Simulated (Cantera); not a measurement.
A freely propagating, adiabatic, planar premixed flame of C₂H₄ : O₂ : N₂ = 1 : 2.31 : 8.68 (molar parts), equivalence ratio 1.3, unburnt at 700 K and 13300 Pa; mixture-averaged transport, grid criteria slope 0.08 and curve 0.16, no radiation.

Detailed kinetics in Cantera: GRI-Mech 3.0 (53 species, 325 reactions). GRI-Mech 3.0 was tuned for natural gas; its chemistry of ethylene as a main component is partial and can be far from experiment. Burning velocities carry a grid error of a few per cent, more on coarse grids.

Task: What does this change do: O2 2.31 to 3 parts?

Result: 
| quantity | before | after |
|---|---|---|
| laminar burning velocity | 415 cm/s | 507 cm/s |
| thermal thickness | 1.59 mm | 1.34 mm |
| peak x(H) | 0.0243 | 0.0255 |
| peak x(C₂H) | 3.31e-5 | 2.45e-5 |
| peak x(CH₄) | 0.000897 | 0.000689 |
